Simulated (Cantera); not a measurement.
A closed system holds: 1 mol SiC, 0.018 mol O2, 28 mol N2, equilibrated at 1373.15 K and 2.20 mbar.

These are equilibrium values from Cantera (NASA tables, ideal gas, pure condensed phases), not measurements of a reactor. Candidate condensed phases: C, Si, SiC, SiO2, Si2N2O, Si3N4; 34 gas species. N2 is the only nitrogen source here; it is nearly inert below about 1500 K, so the nitride shown seldom forms there in practice. Mutual solubility and eutectic melting of coexisting phases are not modelled. Equilibrium is a limit: real reactors are often held back by kinetics, nucleation or transport.

Base state: N2 0.999, CO 0.000856 (mole fractions); condensed: SiC(s) + Si2N2O(s).

Task: What changes in the equilibrium state with this change: temperature from 1373.15 K to 1750 K?

Result: 
```csv
species,before,after
N2,0.999,0.999
CO,0.000856,0.000728
SiO,2.65e-6,0.000556
Si,1.26e-9,0.000164
"SiC(s), mol",0.976,0.980
"Si2N2O(s), mol",0.0120,0
```

Task: What changes in the equilibrium state with this change: 0.055 mol CH4 added?

Result: 
| species | before | after |
|---|---|---|
| N2 | 0.999 | 0.995 |
| H2 | 0 | 0.00389 |
| CO | 0.000856 | 0.00128 |
| HCN | 0 | 2.47e-5 |
| SiC(s), mol | 0.976 | 1.000 |
| Si2N2O(s), mol | 0.0120 | 0 |
| C(graphite), mol | 0 | 0.0184 |
Further candidate phases: C6H6, C7H8, C8H18, H2O.

Task: What changes in the equilibrium state with this change: temperature from 1373.15 K to 1250 K?

Result: 
```
species             before    after
----------------  --------  -------
N2                   0.999    1.000
CO                0.000856  2.74e-5
SiC(s), mol          0.976        0
Si2N2O(s), mol      0.0120   0.0353
C(graphite), mol         0    0.999
Si3N4(s), mol            0    0.310
```
